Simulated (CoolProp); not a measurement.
A simple Rankine cycle with R1234ze(Z): condensing at 302.15 K, boiler at 1.11 MPa, turbine inlet 366.1 K, turbine efficiency 0.75, pump efficiency 0.7, no recuperator. Each further row changes one setting.

Model: reference Helmholtz-energy equation of state, Akasaka 2019, in CoolProp.

| case | thermal efficiency (%) | net work (kJ/kg) | heat in (kJ/kg) | turbine exit temperature (K) | volume ratio over the turbine |
|---|---|---|---|---|---|
| as stated | 10.5 | 25.5 | 242 | 316.4 | 5.81 |
| turbine inlet 386.1 K | 10.6 | 28.3 | 266 | 339.1 | 5.61 |
| condensing temperature 294.15 K | 11.8 | 29.7 | 252 | 310.0 | 7.61 |
| boiler pressure 0.777 MPa | 8.7 | 21.9 | 251 | 330.0 | 3.86 |
| turbine efficiency 0.65 | 9.1 | 22.0 | 242 | 320.2 | 5.90 |
